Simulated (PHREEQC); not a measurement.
Part of a PHREEQC output (ion-association model, phreeqc.dat) (species under 1e-09 mol/kgw left out):

```
Initial solution 1.

-----------------------------Solution composition------------------------------

	Elements           Molality       Moles

	Cl                5.000e-03   5.000e-03
	K                 3.100e-02   3.100e-02
	Na                2.900e-02   2.900e-02
	P                 1.300e-02   1.300e-02
	S(6)              2.900e-02   2.900e-02

----------------------------Description of solution----------------------------

                                       pH  =   2.297      Charge balance
                                       pe  =   4.000
    Specific Conductance (µS/cm,  25°C)  = 8009
                        Density (g/cm³)  =   1.00170
                               Volume (L)  =   1.00441
                        Activity of water  =   0.998
                 Ionic strength (mol/kgw)  =   8.429e-02
                       Mass of water (kg)  =   1.000e+00
                 Total alkalinity (eq/kg)  =  -1.600e-02
                       Temperature (°C)  =  25.00
                  Electrical balance (eq)  =  -1.913e-13
 Percent error, 100*(Cat-|An|)/(Cat+|An|)  =  -0.00
                               Iterations  =  10
                                  Total H  = 1.110544e+02
                                  Total O  = 5.567422e+01

----------------------------Distribution of species----------------------------

                                               Log       Log       Log    mole V
   Species          Molality    Activity  Molality  Activity     Gamma  cm³/mol

   H+              6.068e-03   5.051e-03    -2.217    -2.297    -0.080      0.00
   H2O             5.551e+01   9.981e-01     1.744    -0.001     0.000     18.07
Cl            5.000e-03
   Cl-             5.000e-03   3.894e-03    -2.301    -2.410    -0.109     18.31
K             3.100e-02
   K+              2.934e-02   2.279e-02    -1.533    -1.642    -0.110      9.22
   KSO4-           1.662e-03   1.327e-03    -2.779    -2.877    -0.098     34.35
   KHPO4-          4.487e-09   3.582e-09    -8.348    -8.446    -0.098     38.45
Na            2.900e-02
   Na+             2.785e-02   2.214e-02    -1.555    -1.655    -0.100     -1.13
   NaSO4-          1.152e-03   9.198e-04    -2.939    -3.036    -0.098     16.07
   NaHPO4-         4.359e-09   3.480e-09    -8.361    -8.458    -0.098     39.57
P             1.300e-02
   H2PO4-          8.215e-03   6.560e-03    -2.085    -2.183    -0.098     33.55
   H3PO4           4.784e-03   4.878e-03    -2.320    -2.312     0.008     47.41
   HPO4-2          2.030e-07   8.063e-08    -6.692    -7.093    -0.401      7.69
   KHPO4-          4.487e-09   3.582e-09    -8.348    -8.446    -0.098     38.45
   NaHPO4-         4.359e-09   3.480e-09    -8.361    -8.458    -0.098     39.57
S(6)          2.900e-02
   SO4-2           2.104e-02   8.290e-03    -1.677    -2.081    -0.404     15.49
   HSO4-           5.147e-03   4.071e-03    -2.288    -2.390    -0.102     40.51
   KSO4-           1.662e-03   1.327e-03    -2.779    -2.877    -0.098     34.35
   NaSO4-          1.152e-03   9.198e-04    -2.939    -3.036    -0.098     16.07

------------------------------Saturation indices-------------------------------

  Phase               SI** log IAP   log K(298 K,   1 atm)

  H2(g)           -12.64    -15.74   -3.10  H2
  H2O(g)           -1.50     -0.00    1.50  H2O
  Halite           -5.63     -4.06    1.57  NaCl
  O2(g)           -58.00    -60.90   -2.89  O2
  Sylvite          -4.95     -4.05    0.90  KCl

**For a gas, SI = log10(fugacity). Fugacity = pressure * phi / 1 atm.
  For ideal gases, phi = 1.
```

What share of the S does its main species hold, and what mean charge does dissolved S carry?

SO4-2 holds 73 % of the S; over all its species the charge per S is -1.73.

This is a speciation only: nothing precipitates in the calculation. Rows of some solids may be left out of the saturation table. The pe isn't typed and stays at its default of 4, so the indices of metals, sulfur and redox gases mean little.
